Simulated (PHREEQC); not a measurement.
A solution holds 0.0041 mol/kgw H2SO4, 0.0085 mol/kgw FeCl3 and 0.016 mol/kgw CuCl2, at 20 °C. Closed to the air; pH follows from the charge balance.

The numbers come from PHREEQC with the ion-association model, wateq4f.dat.

### Question
Give the saturation index SI = log(IAP/K) of Fe(OH)3(a) (Fe(OH)3), Chalcanthite (CuSO4:5H2O), Hematite (Fe2O3), before anything precipitates. Which could form?

### Answer
Fe(OH)3(a) -1.78; Chalcanthite -3.01; Hematite +9.85. Supersaturated: Hematite. (pH 2.12.)
